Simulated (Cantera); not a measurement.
**Stirred combustor or abatement burner**

A perfectly stirred reactor is fed with 2.74 % C₂H₆, 15.9 % O₂, 81.3 % N₂, equivalence ratio 0.60, at 5.00 bar; it is adiabatic with a 398 K inlet, and is followed from long to short residence time, starting on the burning branch (τ in s: 0.024, 0.011, 0.005, 0.0023, 0.001, 0.00047, 0.00022, 9.8e-05, 4.5e-05, 2e-05).

Computed with Cantera and GRI-Mech 3.0 (53 species, 325 reactions).

```tsv
τ (s)	T (K)	x C₂H₆	x O₂	x HCO	x CH₂CO	x CH₂O	x CH₃	x C₂H₄
0.024	1520	6.46e-6	0.0630	1.35e-8	1.15e-5	1.49e-6	7.91e-7	2.05e-5
0.011	1515	1.13e-5	0.0632	3.06e-8	1.91e-5	2.83e-6	1.65e-6	3.31e-5
0.0050	1505	2.06e-5	0.0638	7.09e-8	3.17e-5	5.72e-6	3.55e-6	5.38e-5
0.0023	1487	4.09e-5	0.0650	1.64e-7	5.48e-5	1.28e-5	7.99e-6	9.15e-5
0.0010	398	0.0274	0.159	<1e-12	<1e-12	<1e-12	<1e-12	<1e-12
0.00047	398	0.0274	0.159	<1e-12	<1e-12	<1e-12	<1e-12	<1e-12
0.00022	398	0.0274	0.159	<1e-12	<1e-12	<1e-12	<1e-12	<1e-12
9.8e-5	398	0.0274	0.159	<1e-12	<1e-12	<1e-12	<1e-12	<1e-12
4.5e-5	398	0.0274	0.159	<1e-12	<1e-12	<1e-12	<1e-12	<1e-12
2.0e-5	398	0.0274	0.159	<1e-12	<1e-12	<1e-12	<1e-12	<1e-12
```
x: mole fraction; the columns are a selection and need not sum to one.
